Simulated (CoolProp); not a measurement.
A single-stage vapour-compression cycle with the fluid: evaporating at 282.15 K (dew point), condensing at 343.15 K (bubble point), superheat 2 K, subcooling 2 K, compressor efficiency 0.85, no pressure losses. The same conditions are run with several fluids, on thermodynamics alone (safety and materials aside).

Model: reference Helmholtz-energy equation of state of each fluid (R134a: Tillner-Roth 1994; propylene: Lemmon 2013; R142b: Lemmon 2006; hydrogen sulfide: Lemmon 2006; diethyl ether: Thol 2014; R236FA: Pan 2012), in CoolProp.

| fluid | cooling COP | pressure ratio | discharge temperature (K) | refrigerating effect (kJ/kg) | volumetric capacity (kJ/m³) |
|---|---|---|---|---|---|
| R134a | 2.57 | 5.28 | 355.5 | 105 | 2030 |
| propylene | 2.44 | 4.07 | 362.0 | 197 | 3100 |
| R142b | 2.91 | 5.53 | 352.6 | 134 | 1220 |
| hydrogen sulfide | 2.70 | 3.96 | 417.8 | 308 | 6830 |
| diethyl ether | 2.99 | 8.28 | 343.2 | 242 | 289 |
| R236FA | 2.56 | 6.39 | 343.2 | 80.4 | 847 |

The compression ends wet for: diethyl ether; R236FA.
